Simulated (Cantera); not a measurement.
Input: 1 mol acetone, 65 mol H2, 1.6 mol N2, equilibrated at 1000 K and 4100 Pa.

Method: chemical equilibrium by Gibbs-energy minimisation in Cantera with the NASA 1993 tables (ideal gas, pure condensed phases). Candidate condensed phases: C, C6H6, C7H8, C8H18, H2O; 136 gas species. The feed counts by its element totals alone. Equilibrium is a limit: real reactors are often held back by kinetics, nucleation or transport.

Base state: H2 0.959, N2 0.0227, CO 0.0140, CH4 0.00360, H2O 0.000218 (mole fractions); condensed: C(graphite).

### Question
What changes in the equilibrium state with this change: temperature from 1000 K to 1273 K?

### Answer
```
species             before     after
----------------  --------  --------
H2                   0.959     0.963
N2                  0.0227    0.0227
CO                  0.0140    0.0142
CH4                0.00360  0.000357
H2O               0.000218   6.65e-6
HCN                7.67e-7   2.36e-5
C(graphite), mol      1.76      1.97
```
